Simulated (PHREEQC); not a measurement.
Part of a PHREEQC output (ion-association model, wateq4f.dat) (species under 1e-09 mol/kgw left out):

```
Initial solution 1.

-----------------------------Solution composition------------------------------

	Elements           Molality       Moles

	Ca                2.500e-02   2.500e-02
	Cl                5.830e-02   5.830e-02
	Na                8.300e-03   8.300e-03
	S(6)              1.100e-01   1.100e-01
	Zn                1.100e-01   1.100e-01

----------------------------Description of solution----------------------------

                                       pH  =   5.390      Charge balance
                                       pe  =   4.000
                        Activity of water  =   0.996
                 Ionic strength (mol/kgw)  =   2.831e-01
                       Mass of water (kg)  =   1.000e+00
                 Total alkalinity (eq/kg)  =   3.381e-15
                       Temperature (°C)  =  25.00
                  Electrical balance (eq)  =  -5.580e-12
 Percent error, 100*(Cat-|An|)/(Cat+|An|)  =  -0.00
                               Iterations  =   8
                                  Total H  = 1.110125e+02
                                  Total O  = 5.594623e+01

----------------------------Distribution of species----------------------------

                                               Log       Log       Log    mole V
   Species          Molality    Activity  Molality  Activity     Gamma  cm³/mol

   H+              5.188e-06   4.070e-06    -5.285    -5.390    -0.105      0.00
   OH-             3.610e-09   2.450e-09    -8.442    -8.611    -0.168     (0)
   H2O             5.551e+01   9.959e-01     1.744    -0.002     0.000     18.07
Ca            2.500e-02
   Ca+2            1.606e-02   4.711e-03    -1.794    -2.327    -0.533     (0)
   CaSO4           8.943e-03   9.546e-03    -2.048    -2.020     0.028     (0)
   CaHSO4+         3.097e-07   2.276e-07    -6.509    -6.643    -0.134     (0)
Cl            5.830e-02
   Cl-             5.562e-02   3.812e-02    -1.255    -1.419    -0.164     (0)
   ZnCl+           2.529e-03   1.751e-03    -2.597    -2.757    -0.160     (0)
   ZnCl2           6.548e-05   6.989e-05    -4.184    -4.156     0.028     (0)
   ZnOHCl          4.939e-06   5.272e-06    -5.306    -5.278     0.028     (0)
   ZnCl3-          4.317e-06   2.989e-06    -5.365    -5.524    -0.160     (0)
   ZnCl4-2         2.167e-07   5.710e-08    -6.664    -7.243    -0.579     (0)
Na            8.300e-03
   Na+             7.897e-03   5.741e-03    -2.103    -2.241    -0.138     (0)
   NaSO4-          4.030e-04   2.922e-04    -3.395    -3.534    -0.140     (0)
S(6)          1.100e-01
   SO4-2           3.957e-02   1.016e-02    -1.403    -1.993    -0.591     (0)
   ZnSO4           3.807e-02   4.064e-02    -1.419    -1.391     0.028     (0)
   Zn(SO4)2-2      1.150e-02   3.355e-03    -1.939    -2.474    -0.535     (0)
   CaSO4           8.943e-03   9.546e-03    -2.048    -2.020     0.028     (0)
   NaSO4-          4.030e-04   2.922e-04    -3.395    -3.534    -0.140     (0)
   HSO4-           5.701e-06   4.019e-06    -5.244    -5.396    -0.152     (0)
   CaHSO4+         3.097e-07   2.276e-07    -6.509    -6.643    -0.134     (0)
Zn            1.100e-01
   Zn+2            5.781e-02   1.707e-02    -1.238    -1.768    -0.530     (0)
   ZnSO4           3.807e-02   4.064e-02    -1.419    -1.391     0.028     (0)
   Zn(SO4)2-2      1.150e-02   3.355e-03    -1.939    -2.474    -0.535     (0)
   ZnCl+           2.529e-03   1.751e-03    -2.597    -2.757    -0.160     (0)
   ZnCl2           6.548e-05   6.989e-05    -4.184    -4.156     0.028     (0)
   ZnOH+           6.232e-06   4.580e-06    -5.205    -5.339    -0.134     (0)
   ZnOHCl          4.939e-06   5.272e-06    -5.306    -5.278     0.028     (0)
   ZnCl3-          4.317e-06   2.989e-06    -5.365    -5.524    -0.160     (0)
   ZnCl4-2         2.167e-07   5.710e-08    -6.664    -7.243    -0.579     (0)
   Zn(OH)2         1.206e-08   1.287e-08    -7.919    -7.890     0.028     (0)

------------------------------Saturation indices-------------------------------

  Phase               SI** log IAP   log K(298 K,   1 atm)

  Bianchite        -2.01     -3.77   -1.76  ZnSO4:6H2O
  Goslarite        -1.81     -3.77   -1.96  ZnSO4:7H2O
  Gypsum            0.26     -4.32   -4.58  CaSO4:2H2O
  H2(g)           -18.78    -21.93   -3.15  H2
  H2O(g)           -1.51     -0.00    1.51  H2O
  Halite           -5.24     -3.66    1.58  NaCl
  Mirabilite       -5.38     -6.49   -1.11  Na2SO4:10H2O
  O2(g)           -45.63    -48.52   -2.89  O2
  Portlandite     -14.35      8.45   22.80  Ca(OH)2
  Thenardite       -6.30     -6.48   -0.18  Na2SO4
  Zincite(c)       -2.13      9.01   11.14  ZnO
  Zincosite        -6.77     -3.76    3.01  ZnSO4
  Zn(OH)2-a        -3.44      9.01   12.45  Zn(OH)2
  Zn(OH)2-b        -2.74      9.01   11.75  Zn(OH)2
  Zn(OH)2-c        -3.19      9.01   12.20  Zn(OH)2
  Zn(OH)2-e        -2.49      9.01   11.50  Zn(OH)2
  Zn(OH)2-g        -2.70      9.01   11.71  Zn(OH)2
  Zn2(OH)2SO4      -2.25      5.25    7.50  Zn2(OH)2SO4
  Zn2(OH)3Cl       -3.99     11.21   15.20  Zn2(OH)3Cl
  Zn3O(SO4)2      -17.53      1.49   19.02  ZnO:2ZnSO4
  Zn4(OH)6SO4      -5.13     23.27   28.40  Zn4(OH)6SO4
  Zn5(OH)8Cl2      -7.07     31.43   38.50  Zn5(OH)8Cl2
  ZnCl2           -11.64     -4.61    7.03  ZnCl2
  ZnMetal         -35.52     -9.77   25.76  Zn
  ZnO(a)           -2.30      9.01   11.31  ZnO
  ZnSO4:H2O        -3.19     -3.76   -0.57  ZnSO4:H2O

**For a gas, SI = log10(fugacity). Fugacity = pressure * phi / 1 atm.
  For ideal gases, phi = 1.
```

Question: What share of the Na does its main species hold, and what mean charge does dissolved Na carry?

Answer: Na+ holds 95 % of the Na; over all its species the charge per Na is 0.90.

Precipitation was switched off in this run. Saturation is exceeded, for instance for Gypsum; the values hold only as long as no solid forms. Rows of some solids may be left out of the saturation table. The pe isn't typed and stays at its default of 4, so the indices of metals, sulfur and redox gases mean little.
